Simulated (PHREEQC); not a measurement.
Predominance of As at 10 °C: total As 2e-06 mol/kgw, in an inert sodium salt; pH is set by adding NaOH or an inert acid, and the ionic strength runs from 0.10 to 0.23 mol/kgw over the map. No CO2 enters from the air. The second axis is pe, inside the stability field of water, with full redox equilibrium. Solids allowed: Arsenolite, As_native. Others were left out.  Each point names the form that holds most of the As.

All values are PHREEQC results (ion-association model, wateq4f.dat), not measurements.

Q: At pe = -10, how does the predominant form change with pH (grid from 11 to 13, step 1)?

A: As_native (solid) at pH 11; H2AsO3- at pH 12; AsO4-3 at pH 13.

Q: At pe = -7, how does the predominant form change with pH (grid from 8 to 13, step 1)?

A: As_native (solid) at pH 8 to 9; H2AsO3- at pH 10 to 11; AsO4-3 at pH 12 to 13.

Phases and species missing from the database can't appear, and slow reactions may keep a real system off this map. Constants without temperature data keep their 25 °C values here.
